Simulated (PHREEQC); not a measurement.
Part of a PHREEQC output (ion-association model, wateq4f.dat) (species under 1e-09 mol/kgw left out):

```
Initial solution 1.

-----------------------------Solution composition------------------------------

	Elements           Molality       Moles

	Cl                1.680e-04   1.680e-04
	Cu(2)             2.201e-01   2.201e-01
	Na                4.200e-02   4.200e-02
	S(6)              2.478e-01   2.478e-01

----------------------------Description of solution----------------------------

                                       pH  =   2.552      Charge balance
                                       pe  =   4.000
                        Activity of water  =   0.993
                 Ionic strength (mol/kgw)  =   4.644e-01
                       Mass of water (kg)  =   1.000e+00
                 Total alkalinity (eq/kg)  =  -1.360e-02
                       Temperature (°C)  =  25.00
                  Electrical balance (eq)  =  -1.205e-14
 Percent error, 100*(Cat-|An|)/(Cat+|An|)  =  -0.00
                               Iterations  =   9
                                  Total H  = 1.110260e+02
                                  Total O  = 5.649742e+01

----------------------------Distribution of species----------------------------

                                               Log       Log       Log    mole V
   Species          Molality    Activity  Molality  Activity     Gamma  cm³/mol

   H+              3.657e-03   2.805e-03    -2.437    -2.552    -0.115      0.00
   H2O             5.551e+01   9.933e-01     1.744    -0.003     0.000     18.07
Cl            1.680e-04
   Cl-             1.571e-04   1.019e-04    -3.804    -3.992    -0.188     (0)
   CuCl+           1.095e-05   7.176e-06    -4.961    -5.144    -0.183     (0)
Cu(2)         2.201e-01
   CuSO4           1.175e-01   1.308e-01    -0.930    -0.884     0.046     (0)
   Cu+2            1.026e-01   2.617e-02    -0.989    -1.582    -0.593     (0)
   CuCl+           1.095e-05   7.176e-06    -4.961    -5.144    -0.183     (0)
   CuOH+           1.414e-07   9.267e-08    -6.850    -7.033    -0.183     (0)
   Cu2(OH)2+2      1.311e-08   3.758e-09    -7.882    -8.425    -0.543     (0)
Na            4.200e-02
   Na+             3.733e-02   2.651e-02    -1.428    -1.577    -0.149     (0)
   NaSO4-          4.673e-03   3.252e-03    -2.330    -2.488    -0.157     (0)
S(6)          2.478e-01
   CuSO4           1.175e-01   1.308e-01    -0.930    -0.884     0.046     (0)
   SO4-2           1.157e-01   2.447e-02    -0.937    -1.611    -0.675     (0)
   HSO4-           9.943e-03   6.674e-03    -2.002    -2.176    -0.173     (0)
   NaSO4-          4.673e-03   3.252e-03    -2.330    -2.488    -0.157     (0)

------------------------------Saturation indices-------------------------------

  Phase               SI** log IAP   log K(298 K,   1 atm)

  Antlerite        -4.45      3.84    8.29  Cu3(OH)4SO4
  Atacamite        -6.85      0.49    7.34  Cu2(OH)3Cl
  Brochantite      -7.98      7.36   15.34  Cu4(OH)6SO4
  Chalcanthite     -0.57     -3.21   -2.64  CuSO4:5H2O
  Cu(OH)2          -5.12      3.52    8.64  Cu(OH)2
  CuOCuSO4        -11.20      0.33   11.53  CuO:CuSO4
  CuSO4            -6.20     -3.19    3.01  CuSO4
  H2(g)           -13.10    -16.25   -3.15  H2
  H2O(g)           -1.51     -0.00    1.51  H2O
  Halite           -7.15     -5.57    1.58  NaCl
  Langite          -9.44      7.35   16.79  Cu4(OH)6SO4:H2O
  Melanothallite  -13.30     -9.57    3.73  CuCl2
  Mirabilite       -3.68     -4.79   -1.11  Na2SO4:10H2O
  O2(g)           -56.98    -59.88   -2.89  O2
  Tenorite         -4.10      3.52    7.62  CuO
  Thenardite       -4.59     -4.76   -0.18  Na2SO4

**For a gas, SI = log10(fugacity). Fugacity = pressure * phi / 1 atm.
  For ideal gases, phi = 1.
```

Problem. What share of the S does its main species hold, and what mean charge does dissolved S carry?

Solution. CuSO4 holds 47 % of the S; over all its species the charge per S is -0.99.

Precipitation was switched off in this run. Rows of some solids may be left out of the saturation table. The pe isn't typed and stays at its default of 4, so the indices of metals, sulfur and redox gases mean little.
